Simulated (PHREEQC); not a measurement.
1.3 g of hydrous ferric oxide (600 m²/g; 0.2 weak and 0.005 strong sites per Fe, Dzombak-Morel constants, diffuse double layer) in 1 kg of water with 0.005 mol/kgw of an inert sodium salt and 0.48 mmol/kgw MgCl2 and 0.25 mmol/kgw PbCl2, at 25 °C; the pH is set by adding NaOH or the inert anion's acid. O2 is buffered at 0.21 atm. No CO2 enters from the air. Precipitation was switched off in this run.

Base run: PHREEQC, ion-association model, wateq4f.dat. Each further column changes one thing. The table gives Pb sorbed (%).

```
pH    base  no electrostatic term (-no_edl)  background salt from 0.005 to 0.0005 mol/kgw  oxide from 1.3 to 6.5 g/kgw  0.0012 mol/kgw BaCl2 added
---  -----  -------------------------------  --------------------------------------------  ---------------------------  --------------------------
3      6.7                              7.4                                           6.8                         26.7                         6.3
4     28.2                             29.5                                          27.9                         92.1                        28.1
5     54.8                             75.4                                          52.6                         99.8                        54.6
5.5   85.3                             96.3                                          83.8                        100.0                        85.1
6.5   99.7                            100.0                                          99.7                        100.0                        99.6
7.5  100.0                            100.0                                         100.0                        100.0                       100.0
8.5  100.0                            100.0                                         100.0                        100.0                       100.0
9    100.0                            100.0                                         100.0                        100.0                       100.0
10   100.0                            100.0                                         100.0                        100.0                       100.0
11   100.0                             96.5                                         100.0                        100.0                        99.8
```

The oxide is taken as insoluble; below pH 4 it would dissolve. In at least one series the solution becomes supersaturated in solids that the run did not let form, among them Brucite.
